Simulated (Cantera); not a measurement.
## Fluorocarbon and chlorocarbon gases: CCl4 + CH4

Charge: 1 mol CCl4, 0.15 mol CH4, held at 1.00 bar.

These are equilibrium values from Cantera (NASA tables, ideal gas, pure condensed phases), not measurements of a reactor. Candidate condensed phases: C, C6H6, C7H8, C8H18; 91 gas species. Gases not in the tables: chlorinated aromatics. Kinetics and transport are ignored.

```
T (K)  log p Cl  log p Cl2  log p HCl  log p CCl4  n C(graphite)
-----  --------  ---------  ---------  ----------  -------------
1225      -2.28      -0.13      -0.58       -3.28           1.15
1325      -1.88      -0.14      -0.59       -3.57           1.15
1425      -1.54      -0.15      -0.59       -3.83           1.15
1525      -1.24      -0.16      -0.60       -4.06           1.15
1625      -0.99      -0.19      -0.61       -4.29           1.15
1725      -0.77      -0.23      -0.62       -4.53           1.15
1825      -0.59      -0.29      -0.64       -4.79           1.15
1925      -0.45      -0.37      -0.67       -5.08           1.15
2025      -0.33      -0.48      -0.70       -5.41           1.15
2125      -0.24      -0.61      -0.73       -5.78           1.15
2225      -0.18      -0.77      -0.76       -6.19           1.15
2325      -0.14      -0.95      -0.78       -6.62           1.15
2425      -0.12      -1.14      -0.79       -7.07           1.15
```
log p: log10 of the partial pressure in bar; n: condensed amount in mol.

From 1225 K to 2425 K the condensed part is C(graphite). The main C-bearing gas is CCl4 at 1225 K and C2Cl2 at 2425 K.
